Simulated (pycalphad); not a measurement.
Al-Mg solution, phase HCP_A3, at 450 K; mixing quantities and activities refer to the pure elements in the same phase at that temperature, stable or not. Over part of the range this solution is metastable.

Source of the numbers: pycalphad with the COST 507 light-alloy database (1999); pressure 1 atm. The data set is of 1999 and partly superseded. Al is not stable in this structure, so the reference rests on SGTE lattice stabilities.

| x(Mg) | ΔH mix (kJ/mol) | ΔG mix (kJ/mol) | excess S (J/mol/K) | a(Al) | a(Mg) | stable as one phase? |
|---|---|---|---|---|---|---|
| 0.02 | 0.13 | -0.27 | 0.08 | 0.982 | 0.0636 | no: FCC_A1 |
| 0.05 | 0.29 | -0.53 | 0.18 | 0.961 | 0.122 | no: ALMG_BETA + FCC_A1 |
| 0.1 | 0.48 | -0.88 | 0.33 | 0.936 | 0.172 | no: ALMG_BETA + FCC_A1 |
| 0.2 | 0.66 | -1.45 | 0.52 | 0.892 | 0.227 | no: ALMG_BETA + FCC_A1 |
| 0.3 | 0.65 | -1.90 | 0.59 | 0.819 | 0.293 | no: ALMG_BETA + FCC_A1 |
| 0.4 | 0.57 | -2.21 | 0.58 | 0.701 | 0.390 | no: ALMG_BETA + ALMG_GAMMA |
| 0.5 | 0.49 | -2.33 | 0.50 | 0.556 | 0.517 | no: ALMG_BETA + ALMG_GAMMA |
| 0.6 | 0.43 | -2.26 | 0.38 | 0.416 | 0.657 | no: ALMG_GAMMA + HCP_A3 |
| 0.7 | 0.40 | -1.99 | 0.25 | 0.302 | 0.781 | no: ALMG_GAMMA + HCP_A3 |
| 0.8 | 0.37 | -1.55 | 0.12 | 0.219 | 0.870 | no: ALMG_GAMMA + HCP_A3 |
| 0.9 | 0.27 | -0.96 | 0.03 | 0.149 | 0.929 | no: ALMG_GAMMA + HCP_A3 |
| 0.95 | 0.16 | -0.58 | 0.01 | 0.0987 | 0.959 | no: ALMG_GAMMA + HCP_A3 |
| 0.98 | 0.07 | -0.29 | 0.00 | 0.0492 | 0.982 | yes |

FCC_A1 is fcc; HCP_A3 is hcp.
